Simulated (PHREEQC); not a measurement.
Predominance of Si at 10 °C: total Si 0.0004 mol/kgw, Cl 0.0007, in an inert sodium salt; pH is set by adding NaOH or an inert acid, and the ionic strength runs from 0.10 to 0.44 mol/kgw over the map. No CO2 enters from the air. The second axis is log10 of total F in mol/kgw; Si is present as Si, under 0.21 atm of O2. Only these solids could form: Quartz.  Each point names the form that holds most of the Si.

The numbers come from PHREEQC with the ion-association model, wateq4f.dat.

```
log total F | pH from 4 to 13 in steps of 0.56
    -1 | CCCCAAAAAAAABBBBB
 -1.33 | CCCAAAAAAAAABBBBB
 -1.67 | CCAAAAAAAAAABBBBB
    -2 | CAAAAAAAAAAABBBBB
 -2.33 | AAAAAAAAAAAABBBBB
 -2.67 | AAAAAAAAAAAABBBBB
    -3 | AAAAAAAAAAAABBBBB
 -3.33 | AAAAAAAAAAAABBBBB
 -3.67 | AAAAAAAAAAAABBBBB
    -4 | AAAAAAAAAAAABBBBB
 -4.33 | AAAAAAAAAAAABBBBB
 -4.67 | AAAAAAAAAAAABBBBB
    -5 | AAAAAAAAAAAABBBBB
```

Key: A = Quartz (solid), B = H3SiO4-, C = SiF6-2.

Phases and species missing from the database can't appear, and slow reactions may keep a real system off this map. Away from 25 °C the constants follow the database's enthalpies or fits; those with neither stay at their 25 °C values. SiF6-2 is the database's only silicon fluoride.
